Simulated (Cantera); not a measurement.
An adiabatic, constant-volume homogeneous reactor starts with C2H4 : O2 : N2 = 1 : 4.76 : 27.6 (molar parts), equivalence ratio 0.63, at 1500 K and 2.70 bar. Integrator tolerance rtol = 1e-08.

Detailed kinetics in Cantera: GRI-Mech 3.0 (53 species, 325 reactions). GRI-Mech 3.0 was tuned for natural gas; its chemistry of ethylene as a main component is partial and can be far from experiment.

Problem. What does this change do: C2H4 1 to 0.4 parts?

Solution. 
| quantity | before | after |
|---|---|---|
| time of steepest temperature rise | 20.1 µs | 29.0 µs |
| temperature at 3.00 s | 2629 K | 2045 K |
| equilibrium temperature | 2629 K | 2045 K |
| x(C2H4) at 3.00 s | <1e-12 (gas-phase equilibrium <1e-12) | <1e-12 (gas-phase equilibrium <1e-12) |
| x(O2) at 3.00 s | 0.0470 (gas-phase equilibrium 0.0470) | 0.105 (gas-phase equilibrium 0.105) |
| x(CH2CO) at 3.00 s | <1e-12 (gas-phase equilibrium <1e-12) | <1e-12 (gas-phase equilibrium <1e-12) |
| x(C2H2) at 3.00 s | <1e-12 (gas-phase equilibrium <1e-12) | <1e-12 (gas-phase equilibrium <1e-12) |
| x(OH) at 3.00 s | 0.00729 (gas-phase equilibrium 0.00729) | 0.000759 (gas-phase equilibrium 0.000758) |
| x(CO2) at 3.00 s | 0.0517 (gas-phase equilibrium 0.0517) | 0.0243 (gas-phase equilibrium 0.0243) |

Problem. What does this change do: initial temperature 1500 to 950 K?

Solution. 
```
quantity                                                            before                                    after
---------------------------------  ---------------------------------------  ---------------------------------------
time of steepest temperature rise                                  20.1 µs                                  0.944 s
temperature at 3.00 s                                               2629 K                                   2273 K
equilibrium temperature                                             2629 K                                   2273 K
x(C2H4) at 3.00 s                    <1e-12 (gas-phase equilibrium <1e-12)    <1e-12 (gas-phase equilibrium <1e-12)
x(O2) at 3.00 s                      0.0470 (gas-phase equilibrium 0.0470)    0.0489 (gas-phase equilibrium 0.0489)
x(CH2CO) at 3.00 s                   <1e-12 (gas-phase equilibrium <1e-12)    <1e-12 (gas-phase equilibrium <1e-12)
x(C2H2) at 3.00 s                    <1e-12 (gas-phase equilibrium <1e-12)    <1e-12 (gas-phase equilibrium <1e-12)
x(OH) at 3.00 s                    0.00729 (gas-phase equilibrium 0.00729)  0.00221 (gas-phase equilibrium 0.00221)
x(CO2) at 3.00 s                     0.0517 (gas-phase equilibrium 0.0517)    0.0588 (gas-phase equilibrium 0.0588)
```
Below about 1000 K GRI-Mech 3.0 lacks low-temperature oxidation paths.
